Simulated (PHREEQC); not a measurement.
PHREEQC input (ion-association model, phreeqc.dat):

```
SOLUTION 1
  temp 4.2
  units mol/kgw
  pH 7 charge
  Cl 0.0396
  Cu(2) 0.0083
  S(6) 0.00069
  Na 0.00138
END
```

Output:

```
Initial solution 1.

-----------------------------Solution composition------------------------------

	Elements           Molality       Moles

	Cl                3.960e-02   3.960e-02
	Cu(2)             8.300e-03   8.300e-03
	Na                1.380e-03   1.380e-03
	S(6)              6.900e-04   6.900e-04

----------------------------Description of solution----------------------------

                                       pH  =   1.709      Charge balance
                                       pe  =   4.000
    Specific Conductance (µS/cm,   4°C)  = 5936
                        Density (g/cm³)  =   1.00155
                               Volume (L)  =   1.00050
                        Activity of water  =   0.999
                 Ionic strength (mol/kgw)  =   4.875e-02
                       Mass of water (kg)  =   1.000e+00
                 Total alkalinity (eq/kg)  =  -2.300e-02
                       Temperature (°C)  =   4.20
                  Electrical balance (eq)  =   1.287e-13
 Percent error, 100*(Cat-|An|)/(Cat+|An|)  =   0.00
                               Iterations  =   9
                                  Total H  = 1.110354e+02
                                  Total O  = 5.550898e+01

----------------------------Distribution of species----------------------------

                                               Log       Log       Log    mole V
   Species          Molality    Activity  Molality  Activity     Gamma  cm³/mol

   H+              2.276e-02   1.954e-02    -1.643    -1.709    -0.066      0.00
   OH-             1.080e-13   8.837e-14   -12.967   -13.054    -0.087     -5.41
   H2O             5.551e+01   9.988e-01     1.744    -0.001     0.000     18.02
Cl            3.960e-02
   Cl-             3.946e-02   3.239e-02    -1.404    -1.490    -0.086     17.04
   CuCl+           1.414e-04   1.164e-04    -3.849    -3.934    -0.085      8.42
   CuCl2           1.572e-06   1.590e-06    -5.804    -5.799     0.005     -3.17
   CuCl3-          1.494e-10   1.230e-10    -9.826    -9.910    -0.085     (0)
   CuCl4-2         2.490e-14   1.190e-14   -13.604   -13.925    -0.321     (0)
Cu(2)         8.300e-03
   Cu+2            8.047e-03   3.989e-03    -2.094    -2.399    -0.305    -26.22
   CuCl+           1.414e-04   1.164e-04    -3.849    -3.934    -0.085      8.42
   CuSO4           1.102e-04   1.115e-04    -3.958    -3.953     0.005      9.42
   CuCl2           1.572e-06   1.590e-06    -5.804    -5.799     0.005     -3.17
   CuOH+           2.478e-09   2.039e-09    -8.606    -8.691    -0.085     (0)
   CuCl3-          1.494e-10   1.230e-10    -9.826    -9.910    -0.085     (0)
   Cu2(OH)2+2      4.208e-13   1.976e-13   -12.376   -12.704    -0.328     (0)
   Cu(OH)2         2.153e-13   2.178e-13   -12.667   -12.662     0.005     (0)
   CuCl4-2         2.490e-14   1.190e-14   -13.604   -13.925    -0.321     (0)
   Cu(OH)3-        8.103e-25   6.708e-25   -24.091   -24.173    -0.082     (0)
   Cu(OH)4-2       1.457e-35   6.841e-36   -34.837   -35.165    -0.328     (0)
H(0)          6.678e-15
   H2              3.339e-15   3.377e-15   -14.476   -14.471     0.005     28.64
Na            1.380e-03
   Na+             1.379e-03   1.146e-03    -2.860    -2.941    -0.080     -2.75
   NaSO4-          9.542e-07   7.964e-07    -6.020    -6.099    -0.079     15.40
   NaOH            1.002e-26   1.013e-26   -25.999   -25.994     0.005     (0)
O(0)          0.000e+00
   O2              0.000e+00   0.000e+00   -70.659   -70.654     0.005     28.17
S(6)          6.900e-04
   SO4-2           3.359e-04   1.597e-04    -3.474    -3.797    -0.323     10.60
   HSO4-           2.429e-04   2.011e-04    -3.615    -3.697    -0.082     38.22
   CuSO4           1.102e-04   1.115e-04    -3.958    -3.953     0.005      9.42
   NaSO4-          9.542e-07   7.964e-07    -6.020    -6.099    -0.079     15.40

------------------------------Saturation indices-------------------------------

  Phase               SI** log IAP   log K(277 K,   1 atm)

  H2(g)           -11.44    -14.47   -3.03  H2
  H2O(g)           -2.08     -0.00    2.08  H2O
  Halite           -5.98     -4.43    1.55  NaCl
  O2(g)           -67.95    -70.65   -2.71  O2

**For a gas, SI = log10(fugacity). Fugacity = pressure * phi / 1 atm.
  For ideal gases, phi = 1.
```

No solid was allowed to form. Away from 25 °C the constants follow the database's enthalpies or fits; those with neither stay at their 25 °C values. Rows of some solids may be left out of the saturation table. The pe isn't typed and stays at its default of 4, so the indices of metals, sulfur and redox gases mean little. Solids whose constants lack an enthalpy keep their 25 °C log K in the table.
